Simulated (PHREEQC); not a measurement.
Part of a PHREEQC output (ion-association model, phreeqc.dat) (species under 1e-09 mol/kgw left out):

```
Initial solution 1.

-----------------------------Solution composition------------------------------

	Elements           Molality       Moles

	Cl                6.900e-02   6.900e-02
	Fe(3)             1.460e-02   1.460e-02
	Li                6.900e-02   6.900e-02
	S(6)              1.819e-01   1.819e-01

----------------------------Description of solution----------------------------

                                       pH  =   0.856      Charge balance
                                       pe  =   4.000
    Specific Conductance (µS/cm,  25°C)  = 60872
                        Density (g/cm³)  =   1.01124
                               Volume (L)  =   1.01018
                        Activity of water  =   0.992
                 Ionic strength (mol/kgw)  =   3.035e-01
                       Mass of water (kg)  =   1.000e+00
                 Total alkalinity (eq/kg)  =  -3.492e-01
                       Temperature (°C)  =  25.00
                  Electrical balance (eq)  =  -3.469e-17
 Percent error, 100*(Cat-|An|)/(Cat+|An|)  =  -0.00
                               Iterations  =  14
                                  Total H  = 1.113325e+02
                                  Total O  = 5.623383e+01

----------------------------Distribution of species----------------------------

                                               Log       Log       Log    mole V
   Species          Molality    Activity  Molality  Activity     Gamma  cm³/mol

   H+              1.783e-01   1.394e-01    -0.749    -0.856    -0.107      0.00
   H2O             5.551e+01   9.916e-01     1.744    -0.004     0.000     18.07
Cl            6.900e-02
   Cl-             6.863e-02   4.700e-02    -1.163    -1.328    -0.164     18.55
   FeCl+2          3.229e-04   8.298e-05    -3.491    -4.081    -0.590     (0)
   FeCl2+          2.447e-05   1.742e-05    -4.611    -4.759    -0.148     (0)
   FeCl3           7.634e-08   8.187e-08    -7.117    -7.087     0.030     (0)
Fe(3)         1.460e-02
   FeSO4+          6.605e-03   4.703e-03    -2.180    -2.328    -0.148     (0)
   FeHSO4+2        6.073e-03   1.756e-03    -2.217    -2.756    -0.539     (0)
   Fe(SO4)2-       1.029e-03   7.547e-04    -2.987    -3.122    -0.135     (0)
   Fe+3            5.357e-04   5.846e-05    -3.271    -4.233    -0.962     (0)
   FeCl+2          3.229e-04   8.298e-05    -3.491    -4.081    -0.590     (0)
   FeCl2+          2.447e-05   1.742e-05    -4.611    -4.759    -0.148     (0)
   FeOH+2          1.045e-05   2.685e-06    -4.981    -5.571    -0.590     (0)
   FeCl3           7.634e-08   8.187e-08    -7.117    -7.087     0.030     (0)
   Fe2(OH)2+4      2.776e-08   1.940e-10    -7.557    -9.712    -2.156     (0)
   Fe(OH)2+        8.770e-09   6.322e-09    -8.057    -8.199    -0.142     (0)
Li            6.900e-02
   Li+             6.680e-02   4.898e-02    -1.175    -1.310    -0.135     -0.94
   LiSO4-          2.203e-03   1.569e-03    -2.657    -2.805    -0.148     (0)
S(6)          1.819e-01
   HSO4-           1.356e-01   9.944e-02    -0.868    -1.002    -0.135     40.74
   SO4-2           2.935e-02   7.336e-03    -1.532    -2.135    -0.602     16.47
   FeSO4+          6.605e-03   4.703e-03    -2.180    -2.328    -0.148     (0)
   FeHSO4+2        6.073e-03   1.756e-03    -2.217    -2.756    -0.539     (0)
   LiSO4-          2.203e-03   1.569e-03    -2.657    -2.805    -0.148     (0)
   Fe(SO4)2-       1.029e-03   7.547e-04    -2.987    -3.122    -0.135     (0)

------------------------------Saturation indices-------------------------------

  Phase               SI** log IAP   log K(298 K,   1 atm)

  Fe(OH)3(a)       -6.57     -1.68    4.89  Fe(OH)3
  Goethite         -0.67     -1.67   -1.00  FeOOH
  H2(g)            -9.76    -12.86   -3.10  H2
  H2O(g)           -1.51     -0.00    1.50  H2O
  Hematite          0.66     -3.34   -4.01  Fe2O3
  O2(g)           -63.77    -66.66   -2.89  O2

**For a gas, SI = log10(fugacity). Fugacity = pressure * phi / 1 atm.
  For ideal gases, phi = 1.
```

Problem. What share of the Li does its main species hold, and what mean charge does dissolved Li carry?

Solution. Li+ holds 97 % of the Li; over all its species the charge per Li is 0.94.

Precipitation was switched off in this run. The solution is supersaturated, for example in Hematite (slow to form), so a real one may precipitate; this is no full list. Rows of some solids may be left out of the saturation table. The pe isn't typed and stays at its default of 4, so the indices of metals, sulfur and redox gases mean little. The printed conductance leaves out ions that have no diffusion coefficient in the database.
